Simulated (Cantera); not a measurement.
A Cantera script and what it prints.

```python
import numpy as np
import cantera as ct

gas_names = """
    N2O Hg N H2O N2 NH3
""".split()
cond_names = """
    HgO(s) Hg(cr) Hg(L)
""".split()


# ... load() reads the species with a 1 bar reference pressure and builds the phases ...
species = {s.name: s for s in load("nasa_gas.yaml", gas_names) + load("nasa_condensed.yaml", cond_names)}
# Each term lists the table entries of one substance; the one whose range holds T is used.
reactions = {
    'N2O(g) + Hg(g) = 2 N(g) + HgO':
        [(-1, ['N2O']), (-1, ['Hg']), (2, ['N']), (1, ['HgO(s)'])],
    '3 H2O(g) + N2(g) + 3 Hg = 3 HgO + 2 NH3(g)':
        [(-3, ['H2O']), (-1, ['N2']), (-3, ['Hg(cr)', 'Hg(L)']), (3, ['HgO(s)']), (2, ['NH3'])],
}


def pick(names, T):
    return next(species[n] for n in names if species[n].thermo.min_temp <= T <= species[n].thermo.max_temp)


results = []
for label, terms in reactions.items():
    print(label)
    print("     T/K   dH/kJ  dS/(J/K)   dG/kJ   log10 K")
    for T in [300, 523, 548, 573, 598, 623, 648, 673, 698, 723]:
        used = [(nu, pick(names, T)) for nu, names in terms]
        dH = sum(nu * s.thermo.h(T) for nu, s in used) / 1e6
        dS = sum(nu * s.thermo.s(T) for nu, s in used) / 1e3
        dG = dH - T * dS / 1e3
        logK = -dG * 1e6 / (ct.gas_constant * T * np.log(10))
        results.append((label, T, dH, dS, dG, logK, [s.name for _, s in used]))
        print(f"{T:8g} {dH:8.1f} {dS:8.1f} {dG:8.1f} {logK:8.2f}")
```

Output:

```
N2O(g) + Hg(g) = 2 N(g) + HgO
     T/K   dH/kJ  dS/(J/K)   dG/kJ   log10 K
     300    711.6    -17.9    717.0  -124.84
     523    717.5     -3.3    719.2   -71.83
     548    718.2     -2.0    719.3   -68.56
     573    718.8     -0.9    719.3   -65.57
     598    719.5      0.3    719.3   -62.83
     623    720.2      1.4    719.3   -60.31
     648    720.8      2.4    719.3   -57.98
     673    721.5      3.4    719.2   -55.82
     698    722.1      4.4    719.1   -53.81
     723    722.8      5.3    719.0   -51.94
3 H2O(g) + N2(g) + 3 Hg = 3 HgO + 2 NH3(g)
     T/K   dH/kJ  dS/(J/K)   dG/kJ   log10 K
     300    361.2   -389.9    478.2   -83.26
     523    363.2   -385.9    565.0   -56.43
     548    363.8   -384.7    574.6   -54.77
     573    364.5   -383.4    584.2   -53.26
     598    365.3   -382.0    593.8   -51.87
     623    366.2   -380.7    603.3   -50.58
     648    367.1   -379.3    612.8   -49.40
     673    368.0   -377.8    622.3   -48.30
     698    369.0   -376.4    631.7   -47.27
     723    370.0   -375.0    641.1   -46.32
```

Cantera with NASA thermochemical tables; ideal gases at 1 bar, condensed phases pure. Condensed species are held in their standard states even where they would react or evaporate.
